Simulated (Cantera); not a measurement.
A perfectly stirred reactor is fed with C2H4 : O2 : N2 = 1 : 4.76 : 17.9 (molar parts), equivalence ratio 0.63, at 11.8 atm; it is adiabatic with a 300 K inlet, and is followed from long to short residence time, starting on the burning branch (τ in s: 0.26, 0.14, 0.07, 0.036, 0.019, 0.0096, 0.005, 0.0026, 0.0013, 0.00069, 0.00035, 0.00018, 9.4e-05).

Computed with Cantera and GRI-Mech 3.0 (53 species, 325 reactions). GRI-Mech 3.0 was tuned for natural gas; its chemistry of ethylene as a main component is partial and can be far from experiment. The pressure lies above the range GRI-Mech 3.0 was tuned for (to about 10 atm).

**Question.** What does this change do: pressure from 11.8 atm to 0.197 atm?

**Answer.** 
```tsv
quantity	before	after
blow-out, bracketed by the residence times tried	burning at 94.0 µs, the shortest tried	burning at 0.690 ms, out at 0.350 ms
x(C2H4) at τ = 0.260 s	6.62e-7	3.04e-6
x(O2) at τ = 0.260 s	0.0742	0.0744
x(OH) at τ = 0.260 s	0.000427	0.00298
x(NO) at τ = 0.260 s	0.000136	8.73e-5
x(H2) at τ = 0.260 s	1.11e-5	0.000575
x(C2H4) at τ = 5.00 ms	1.66e-5	3.99e-5
x(O2) at τ = 5.00 ms	0.0746	0.0779
x(OH) at τ = 5.00 ms	0.000798	0.00534
x(NO) at τ = 5.00 ms	1.87e-5	1.54e-5
x(H2) at τ = 5.00 ms	5.53e-5	0.00327
```

**Question.** What does this change do: C2H4 1 to 0.61 parts?

**Answer.** 
| quantity | before | after |
|---|---|---|
| blow-out, bracketed by the residence times tried | burning at 94.0 µs, the shortest tried | burning at 19.0 ms, out at 9.60 ms |
| x(C2H4) at τ = 0.260 s | 6.62e-7 | 3.26e-5 |
| x(O2) at τ = 0.260 s | 0.0742 | 0.126 |
| x(OH) at τ = 0.260 s | 0.000427 | 9.02e-6 |
| x(NO) at τ = 0.260 s | 0.000136 | 1.13e-7 |
| x(H2) at τ = 0.260 s | 1.11e-5 | 2.66e-6 |
| x(C2H4) at τ = 5.00 ms | 1.66e-5 | 0.0262 |
| x(O2) at τ = 5.00 ms | 0.0746 | 0.205 |
| x(OH) at τ = 5.00 ms | 0.000798 | <1e-12 |
| x(NO) at τ = 5.00 ms | 1.87e-5 | <1e-12 |
| x(H2) at τ = 5.00 ms | 5.53e-5 | <1e-12 |
